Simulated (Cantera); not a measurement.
A perfectly stirred reactor is fed with 5.61 % C2H6, 19.8 % O2, 74.6 % N2, equivalence ratio 0.99, at 1.20 bar; it is adiabatic with a 325 K inlet, and is followed from long to short residence time, starting on the burning branch (τ in s: 0.34, 0.14, 0.057, 0.023, 0.0094, 0.0038, 0.0016, 0.00064, 0.00026, 0.00011, 4.3e-05, 1.8e-05, 7.2e-06).

Detailed kinetics in Cantera: GRI-Mech 3.0 (53 species, 325 reactions).

x: mole fraction; the columns are a selection and need not sum to one.

```json
[
 {"τ (s)": "0.34", "T (K)": "2266", "x C2H6": "5.57e-8", "x O2": "0.00737", "x C2H4": "___", "x O": "0.000358", "x CH3": "4.10e-7"},
 {"τ (s)": "0.14", "T (K)": "2259", "x C2H6": "1.34e-7", "x O2": "0.00794", "x C2H4": "___", "x O": "0.000409", "x CH3": "8.81e-7"},
 {"τ (s)": "0.057", "T (K)": "2245", "x C2H6": "3.23e-7", "x O2": "0.00891", "x C2H4": "___", "x O": "0.000514", "x CH3": "1.74e-6"},
 {"τ (s)": "0.023", "T (K)": "2219", "x C2H6": "7.76e-7", "x O2": "0.0104", "x C2H4": "___", "x O": "0.000718", "x CH3": "3.15e-6"},
 {"τ (s)": "0.0094", "T (K)": "2181", "x C2H6": "1.79e-6", "x O2": "0.0124", "x C2H4": "___", "x O": "0.00106", "x CH3": "5.39e-6"},
 {"τ (s)": "0.0038", "T (K)": "2132", "x C2H6": "4.05e-6", "x O2": "0.0148", "x C2H4": "___", "x O": "0.00159", "x CH3": "9.67e-6"},
 {"τ (s)": "0.0016", "T (K)": "2077", "x C2H6": "8.69e-6", "x O2": "0.0174", "x C2H4": "___", "x O": "0.00224", "x CH3": "1.81e-5"},
 {"τ (s)": "0.00064", "T (K)": "2013", "x C2H6": "1.97e-5", "x O2": "0.0204", "x C2H4": "___", "x O": "0.00300", "x CH3": "3.78e-5"},
 {"τ (s)": "0.00026", "T (K)": "1945", "x C2H6": "4.70e-5", "x O2": "0.0241", "x C2H4": "___", "x O": "0.00359", "x CH3": "8.39e-5"},
 {"τ (s)": "0.00011", "T (K)": "1867", "x C2H6": "0.000127", "x O2": "0.0301", "x C2H4": "___", "x O": "0.00347", "x CH3": "0.000209"},
 {"τ (s)": "4.3e-5", "T (K)": "325", "x C2H6": "0.0561", "x O2": "0.198", "x C2H4": "<1e-12", "x O": "<1e-12", "x CH3": "<1e-12"},
 {"τ (s)": "1.8e-5", "T (K)": "325", "x C2H6": "0.0561", "x O2": "0.198", "x C2H4": "<1e-12", "x O": "<1e-12", "x CH3": "<1e-12"},
 {"τ (s)": "7.2e-6", "T (K)": "325", "x C2H6": "0.0561", "x O2": "0.198", "x C2H4": "<1e-12", "x O": "<1e-12", "x CH3": "<1e-12"}
]
```

Some entries are withheld; supply them.


- 0.34, x C2H4: 1.36e-7
- 0.14, x C2H4: 3.22e-7
- 0.057, x C2H4: 7.54e-7
- 0.023, x C2H4: 1.68e-6
- 0.0094, x C2H4: 3.36e-6
- 0.0038, x C2H4: 6.09e-6
- 0.0016, x C2H4: 9.95e-6
- 0.00064, x C2H4: 1.64e-5
- 0.00026, x C2H4: 2.91e-5
- 0.00011, x C2H4: 6.60e-5
